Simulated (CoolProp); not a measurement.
A simple Rankine cycle with R1234yf: condensing at 303.15 K, boiler at 2.08 MPa, turbine inlet 345.9 K, turbine efficiency 0.6, pump efficiency 0.7, no recuperator. Each further row changes one setting.

The numbers come from the reference Helmholtz-energy equation of state, Lemmon 2022 in CoolProp.

```tsv
case	thermal efficiency (%)	net work (kJ/kg)	heat in (kJ/kg)	turbine exit temperature (K)	volume ratio over the turbine
as stated	5.3	8.45	160	…	3.19
turbine inlet 365.9 K	5.4	10.2	188	337.7	2.95
condensing temperature 295.15 K	6.3	10.8	171	307.3	4.05
boiler pressure 1.46 MPa	…	6.57	…	…	…
turbine efficiency 0.5	…	6.76	160	314.3	3.22
```

Question: What belongs in the gaps?

Answer: 
- as stated, turbine exit temperature (K): 312.7
- boiler pressure 1.46 MPa, thermal efficiency (%): 3.8
- boiler pressure 1.46 MPa, heat in (kJ/kg): 175
- boiler pressure 1.46 MPa, turbine exit temperature (K): 328.8
- boiler pressure 1.46 MPa, volume ratio over the turbine: 1.98
- turbine efficiency 0.5, thermal efficiency (%): 4.2
